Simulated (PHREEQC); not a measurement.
Solution A (0.015 mol/kgw RbOH and 0.0076 mol/kgw LiNO3) is mixed with solution B (0.057 mol MgCl2 and 0.00027 mol Na2CO3 per kg of water) at 20 °C; shares are by mass of water, 1 kg in all. Oxygen alone is held at its pressure in air (log pO2 = -0.68). The system is closed to CO2. The run lets Brucite, Hydromagnesite, Halite, Nahcolite, Natron precipitate or redissolve, and no other solid.

All values are PHREEQC results (ion-association model, wateq4f.dat), not measurements.

```
share of solution B     pH  Brucite (mol)  Mg in solution (mol/kgw)  Mg+2 (mol/kgw)  MgCO3 (mol/kgw)  HCO3- (mol/kgw)  MgHCO3+ (mol/kgw)  CO3-2 (mol/kgw)
-------------------  -----  -------------  ------------------------  --------------  ---------------  ---------------  -----------------  ---------------
0                    12.28              0                         0               0                0                0                  0                0
0.1                  11.43        0.00570                   4.99e-6         3.50e-6          2.74e-8          1.51e-6           3.62e-11          2.55e-5
0.2                   9.86        0.00596                   0.00544             [?]              [?]          2.47e-5            8.19e-7              [?]
0.3                   9.71        0.00521                    0.0119          0.0118          3.09e-5          3.46e-5            2.29e-6          1.32e-5
0.4                   9.63        0.00446                    0.0183          0.0182          4.56e-5              [?]                [?]          1.47e-5
0.5                   9.58        0.00371                       [?]          0.0246          6.03e-5          5.19e-5            6.39e-6          1.63e-5
0.6                   9.54        0.00296                    0.0312          0.0310          7.52e-5          6.00e-5            8.91e-6          1.79e-5
0.7                   9.51        0.00221                    0.0377          0.0375          9.01e-5          6.77e-5            1.17e-5              [?]
0.8                   9.48        0.00146                    0.0441          0.0439         0.000105          7.52e-5                [?]          2.09e-5
0.9                   9.46       0.000709                    0.0506          0.0503         0.000120          8.25e-5            1.81e-5          2.23e-5
1                     9.29              0                    0.0570          0.0567         0.000115         0.000108            2.61e-5          2.03e-5
```

Task: Complete the blanks.

Result: 
- 0.2, Mg+2 (mol/kgw): 0.00537
- 0.2, MgCO3 (mol/kgw): 1.61e-5
- 0.2, CO3-2 (mol/kgw): 1.23e-5
- 0.4, HCO3- (mol/kgw): 4.35e-5
- 0.4, MgHCO3+ (mol/kgw): 4.17e-6
- 0.5, Mg in solution (mol/kgw): 0.0248
- 0.7, CO3-2 (mol/kgw): 1.94e-5
- 0.8, MgHCO3+ (mol/kgw): 1.48e-5
